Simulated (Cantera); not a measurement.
Feed: 1 mol Cu2O, 20 mol CO, 0.14 mol N2, 6.3 mol C, equilibrated at 2423 K.

Equilibrium computed with Cantera from the NASA thermochemical tables; the gas is ideal and each condensed phase is pure. Candidate condensed phases: C, Cu, CuO, Cu2O; 27 gas species. Equilibrium is a limit: real reactors are often held back by kinetics, nucleation or transport.

### Question
At 1.00 mbar, list the 5 most abundant gas species with their mole fractions, and the condensed phases.

### Answer
CO 0.907, Cu 0.0864, N2 0.00598, C3 0.000144, CN 0.000130. Condensed: C(graphite).
